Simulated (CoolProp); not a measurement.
The fluid at 298.15 K and 0.0162 MPa is throttled through a valve to 0.0105 MPa with no heat exchange. The same conditions are run with several fluids, on thermodynamics alone (safety and materials aside).

Computed with CoolProp (reference Helmholtz-energy equation of state of each fluid (acetone: Lemmon 2006; nitrous oxide: Lemmon 2006; cyclopentane: Gedanitz 2015; chlorine: Thol 2021; n-perfluoropentane: Gao 2022)).

```
fluid               temperature change (K)  final density (kg/m³)
------------------  ----------------------  ---------------------
acetone                                  ?                      ?
nitrous oxide                         -0.1                      ?
cyclopentane                          -0.2                      ?
chlorine                              -0.2                      ?
n-perfluoropentane                    -0.1                   1.23
```

Complete the blanks.


- acetone, temperature change (K): -0.8
- acetone, final density (kg/m³): 0.249
- nitrous oxide, final density (kg/m³): 0.187
- cyclopentane, final density (kg/m³): 0.299
- chlorine, final density (kg/m³): 0.301
